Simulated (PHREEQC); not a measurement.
PHREEQC input (ion-association model, phreeqc.dat):

```
SOLUTION 1
  temp 25
  units mmol/kgw
  pH 7 charge
  K 6.9
  Si 0.081
  Na 0.162
  P 1.2
END
```

Output (species under 1e-10 mol/kgw left out):

```
Initial solution 1.

-----------------------------Solution composition------------------------------

	Elements           Molality       Moles

	K                 6.900e-03   6.900e-03
	Na                1.620e-04   1.620e-04
	P                 1.200e-03   1.200e-03
	Si                8.100e-05   8.100e-05

----------------------------Description of solution----------------------------

                                       pH  =  11.587      Charge balance
                                       pe  =   4.000
    Specific Conductance (µS/cm,  25°C)  = 1409
                        Density (g/cm³)  =   0.99746
                               Volume (L)  =   1.00301
                        Activity of water  =   1.000
                 Ionic strength (mol/kgw)  =   8.779e-03
                       Mass of water (kg)  =   1.000e+00
                 Total alkalinity (eq/kg)  =   5.862e-03
                       Temperature (°C)  =  25.00
                  Electrical balance (eq)  =  -2.669e-13
 Percent error, 100*(Cat-|An|)/(Cat+|An|)  =  -0.00
                               Iterations  =  10
                                  Total H  = 1.110179e+02
                                  Total O  = 5.551565e+01

----------------------------Distribution of species----------------------------

                                               Log       Log       Log    mole V
   Species          Molality    Activity  Molality  Activity     Gamma  cm³/mol

   OH-             4.314e-03   3.906e-03    -2.365    -2.408    -0.043     -4.04
   H2O             5.551e+01   9.998e-01     1.744    -0.000     0.000     18.07
K             6.900e-03
   K+              6.892e-03   6.242e-03    -2.162    -2.205    -0.043      9.06
   KHPO4-          8.454e-06   7.693e-06    -5.073    -5.114    -0.041     38.18
Na            1.620e-04
   Na+             1.618e-04   1.470e-04    -3.791    -3.833    -0.042     -1.39
   NaHPO4-         1.991e-07   1.812e-07    -6.701    -6.742    -0.041     34.09
P             1.200e-03
   HPO4-2          9.257e-04   6.321e-04    -3.034    -3.199    -0.166      6.94
   PO4-3           2.657e-04   1.100e-04    -3.576    -3.959    -0.383    -22.72
   KHPO4-          8.454e-06   7.693e-06    -5.073    -5.114    -0.041     38.18
   NaHPO4-         1.991e-07   1.812e-07    -6.701    -6.742    -0.041     34.09
   H2PO4-          2.899e-08   2.638e-08    -7.538    -7.579    -0.041     33.28
Si            8.100e-05
   H3SiO4-         7.710e-05   6.990e-05    -4.113    -4.156    -0.043     28.03
   H2SiO4-2        2.677e-06   1.835e-06    -5.572    -5.736    -0.164     (0)
   H4SiO4          1.226e-06   1.228e-06    -5.912    -5.911     0.001     52.08

------------------------------Saturation indices-------------------------------

  Phase               SI** log IAP   log K(298 K,   1 atm)

  Chalcedony       -2.36     -5.91   -3.55  SiO2
  H2(g)           -31.22    -34.32   -3.10  H2
  H2O(g)           -1.50     -0.00    1.50  H2O
  O2(g)           -20.84    -23.73   -2.89  O2
  Quartz           -1.93     -5.91   -3.98  SiO2
  SiO2(a)          -3.20     -5.91   -2.71  SiO2

**For a gas, SI = log10(fugacity). Fugacity = pressure * phi / 1 atm.
  For ideal gases, phi = 1.
```

Precipitation was switched off in this run. Species that the database lacks are ignored. Rows of some solids may be left out of the saturation table. The pe isn't typed and stays at its default of 4, so the indices of metals, sulfur and redox gases mean little.
